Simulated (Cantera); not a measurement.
Feed: 1 mol CCl4, 0.04 mol HCl, 0.1 mol H2, at 2073.15 K and 1330 Pa.

These are equilibrium values from Cantera (NASA tables, ideal gas, pure condensed phases), not measurements of a reactor. Candidate condensed phases: C, C6H6, C7H8, C8H18; 91 gas species. Rates play no part.

Base state: Cl 0.928, HCl 0.0601, Cl2 0.0123, H 2.49e-5, C2Cl2 1.26e-5 (mole fractions); condensed: C(graphite).

Question: What changes in the equilibrium state with this change: temperature from 2073.15 K to 3398.15 K?

Answer: 
```csv
species,before,after
Cl,0.928,0.849
C3,1.18e-8,0.0469
H,2.49e-5,0.0464
HCl,0.0601,0.00364
C2,1.01e-9,0.0142
C,1.04e-8,0.0390
Cl2,0.0123,3.14e-5
C5,<1e-9,0.000329
C2H,<1e-9,0.000299
C4,<1e-9,0.000159
"C(graphite), mol",1.000,0
```
The tables' values for CCl are old estimates; treat these amounts as uncertain.
